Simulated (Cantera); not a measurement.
A perfectly stirred reactor is fed with C2H6 : O2 : N2 = 1 : 6 : 30.6 (molar parts), equivalence ratio 0.58, at 17.0 bar; it is adiabatic with a 350 K inlet, and is followed from long to short residence time, starting on the burning branch (τ in s: 0.029, 0.011, 0.0045, 0.0017, 0.00068, 0.00027, 0.0001, 4.1e-05, 1.6e-05).

Model: GRI-Mech 3.0 (53 species, 325 reactions), integrated in Cantera. The pressure lies above the range GRI-Mech 3.0 was tuned for (to about 10 atm).

Task: Predict: blow-out, bracketed by the residence times tried; x(C2H6) at τ = 29.0 ms; x(O2) at τ = 29.0 ms; x(CH3) at τ = 29.0 ms; x(C2H2) at τ = 29.0 ms; x(CO) at τ = 29.0 ms; x(C2H6) at τ = 0.680 ms; x(O2) at τ = 0.680 ms.

Result: 
| Property | Value |
|---|---|
| blow-out, bracketed by the residence times tried | burning at 4.50 ms, out at 1.70 ms |
| x(C2H6) at τ = 29.0 ms | 1.45e-5 |
| x(O2) at τ = 29.0 ms | 0.0664 |
| x(CH3) at τ = 29.0 ms | 5.49e-7 |
| x(C2H2) at τ = 29.0 ms | 9.09e-6 |
| x(CO) at τ = 29.0 ms | 0.00109 |
| x(C2H6) at τ = 0.680 ms | 0.0266 |
| x(O2) at τ = 0.680 ms | 0.160 |
